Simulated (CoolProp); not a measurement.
The fluid at 308.98 K and 0.0249 MPa expands adiabatically to 0.00284 MPa with isentropic efficiency 0.8. The same conditions are run with several fluids, on thermodynamics alone (safety and materials aside).

The numbers come from the reference Helmholtz-energy equation of state of each fluid (n-perfluoropentane: Gao 2022; R115: Lemmon 2016; R410A: Lemmon 2003; isopentane: Lemmon 2006) in CoolProp. Blends and air are pseudo-pure fits.

Problem. Rank n-perfluoropentane, R115, R410A, isopentane by work (kJ/kg), highest first.

Solution. isopentane (57.0), R410A (52.5), R115 (26.6), n-perfluoropentane (14.8)

```json
[
 {"fluid": "n-perfluoropentane", "final temperature (K)": "290.2", "final density (kg/m³)": "0.340"},
 {"fluid": "R115", "final temperature (K)": "270.9", "final density (kg/m³)": "0.195"},
 {"fluid": "R410A", "final temperature (K)": "240.5", "final density (kg/m³)": "0.103"},
 {"fluid": "isopentane", "final temperature (K)": "273.1", "final density (kg/m³)": "0.0904"}
]
```
